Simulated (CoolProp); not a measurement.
A single-stage vapour-compression cycle with the fluid: evaporating at 249.15 K (dew point), condensing at 303.15 K (bubble point), superheat 2 K, subcooling 2 K, compressor efficiency 0.8, no pressure losses. The same conditions are run with several fluids, on thermodynamics alone (safety and materials aside).

Values from CoolProp's reference Helmholtz-energy equation of state of each fluid (R245fa: Akasaka 2015; n-butane: Bücker 2006; c-C4F8 (RC318): Platzer 1990; isobutane: Bücker 2006; R1234ze(E): Thol 2016; R407C: Lemmon 2003). The equations of Platzer and Polt are older, rougher fits. Blends and air are pseudo-pure fits.

```
fluid           cooling COP  pressure ratio  discharge temperature (K)  refrigerating effect (kJ/kg)  volumetric capacity (kJ/m³)
--------------  -----------  --------------  -------------------------  ----------------------------  ---------------------------
R245fa                 3.00            11.4                      316.0                           152                          155
n-butane               3.01            7.53                      315.0                           288                          307
c-C4F8 (RC318)         2.58            8.12                      303.1                          69.3                          306
isobutane              2.94            6.63                      313.3                           259                          453
R1234ze(E)             2.86            7.14                      314.2                           131                          600
R407C                  2.50            7.50                      342.5                           157                         1250
```

The compression ends wet for: c-C4F8 (RC318).
